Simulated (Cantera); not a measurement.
# Equilibrium for silicon etching in halogen gases: Si + Br2

Charge: 1 mol Si, 4.8 mol Br2, held at 1.80 mbar.

Method: chemical equilibrium by Gibbs-energy minimisation in Cantera with the NASA 1993 tables (ideal gas, pure condensed phases). Candidate condensed phases: Br2, Si; 9 gas species. The tables' values for SiBr3, SiBr are old estimates; treat these amounts as uncertain. Rates play no part.

```json
[
 {"T (°C)": "1002", "log p Br": "-2.92", "log p SiBr4": "-3.50", "log p Br2": "-3.56", "log p SiBr2": "-7.49", "log p SiBr3": "-6.33", "log p SiBr": "-14.68", "log p Si": "<-14"},
 {"T (°C)": "1052", "log p Br": "-2.87", "log p SiBr4": "-3.53", "log p Br2": "-3.79", "log p SiBr2": "-6.70", "log p SiBr3": "-5.90", "log p SiBr": "-13.32", "log p Si": "<-14"},
 {"T (°C)": "1102", "log p Br": "-2.85", "log p SiBr4": "-3.55", "log p Br2": "-4.02", "log p SiBr2": "-5.94", "log p SiBr3": "-5.48", "log p SiBr": "-12.00", "log p Si": "<-14"},
 {"T (°C)": "1152", "log p Br": "-2.83", "log p SiBr4": "-3.58", "log p Br2": "-4.25", "log p SiBr2": "-5.22", "log p SiBr3": "-5.10", "log p SiBr": "-10.77", "log p Si": "<-14"},
 {"T (°C)": "1202", "log p Br": "-2.82", "log p SiBr4": "-3.65", "log p Br2": "-4.48", "log p SiBr2": "-4.59", "log p SiBr3": "-4.78", "log p SiBr": "-9.64", "log p Si": "-13.24"},
 {"T (°C)": "1252", "log p Br": "-2.82", "log p SiBr4": "-3.83", "log p Br2": "-4.70", "log p SiBr2": "-4.12", "log p SiBr3": "-4.59", "log p SiBr": "-8.71", "log p Si": "-11.94"},
 {"T (°C)": "1302", "log p Br": "-2.81", "log p SiBr4": "-4.19", "log p Br2": "-4.90", "log p SiBr2": "-3.86", "log p SiBr3": "-4.61", "log p SiBr": "-8.02", "log p Si": "-10.89"},
 {"T (°C)": "1352", "log p Br": "-2.80", "log p SiBr4": "-4.66", "log p Br2": "-5.09", "log p SiBr2": "-3.75", "log p SiBr3": "-4.76", "log p SiBr": "-7.51", "log p Si": "-10.05"},
 {"T (°C)": "1402", "log p Br": "-2.80", "log p SiBr4": "-5.18", "log p Br2": "-5.28", "log p SiBr2": "-3.71", "log p SiBr3": "-4.96", "log p SiBr": "-7.08", "log p Si": "-9.31"}
]
```
log p: log10 of the partial pressure in bar; nothing condenses.

From 1002 °C to 1402 °C nothing is condensed. The main Si-bearing gas is SiBr4 at 1002 °C and SiBr2 at 1402 °C.
